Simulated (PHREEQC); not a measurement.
A solution holds 0.019 mol HF, 7.8e-05 mol (CH3)4NF and 0.00028 mol H3PO4 per kg of water, at 25 °C. Closed to the air; pH follows from the charge balance.

The numbers come from PHREEQC with the ion-association model, phreeqc.dat.

No solid was allowed to form.

**Question.** Estimate the pH, ionic strength.

**Answer.** pH 2.47; ionic strength 0.00365 mol/kgw.

**Question.** In which forms is P present?

**Answer.** H2PO4- 68 %, H3PO4 32 % of the P.

(CH3)4N+ isn't in the database: it is added as a free cation with an ion size of 4 Å.
